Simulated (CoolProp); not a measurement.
Vapour-liquid equilibrium of R125 (1) + CF3OCH3 (HFE-143m) (2) at -5.55 °C; x and y are mole fractions of (1).

Values from CoolProp's multi-fluid Helmholtz-energy mixture model, Lemmon 2005 and Akasaka 2012; pair parameters Bell 2016.

| x | bubble pressure, mixture model (MPa) | bubble pressure, Raoult's law (MPa) | y, mixture model | y, Raoult's law |
|---|---|---|---|---|
| 0.05 | 0.2248 | 0.2273 | 0.108 | 0.123 |
| 0.125 | 0.2481 | 0.2536 | 0.250 | 0.276 |
| 0.2 | 0.2723 | 0.2799 | 0.370 | 0.400 |
| 0.275 | 0.2973 | 0.3062 | 0.473 | 0.503 |
| 0.35 | 0.3228 | 0.3325 | 0.562 | 0.590 |
| 0.425 | 0.3490 | 0.3588 | 0.639 | 0.664 |
| 0.5 | 0.3755 | 0.3851 | 0.706 | 0.728 |
| 0.575 | ? | 0.4114 | ? | 0.783 |
| 0.65 | 0.4296 | 0.4377 | 0.817 | 0.832 |
| 0.725 | ? | 0.4640 | ? | 0.876 |
| 0.8 | 0.4849 | 0.4903 | ? | 0.914 |
| 0.875 | ? | 0.5166 | 0.943 | 0.949 |
| 0.95 | 0.5413 | 0.5429 | 0.978 | 0.981 |

### Question
What belongs in the gaps?

### Answer

- 0.575, bubble pressure, mixture model (MPa): 0.4024
- 0.575, y, mixture model: 0.765
- 0.725, bubble pressure, mixture model (MPa): 0.4571
- 0.725, y, mixture model: 0.863
- 0.8, y, mixture model: 0.905
- 0.875, bubble pressure, mixture model (MPa): 0.5129

The largest gap from Raoult's law is -2.9 % in bubble pressure, at x = 0.275. No azeotrope shows between x = 0.05 and 0.95.

The pair parameters rest on a limited set of measurements; away from them the model extrapolates.
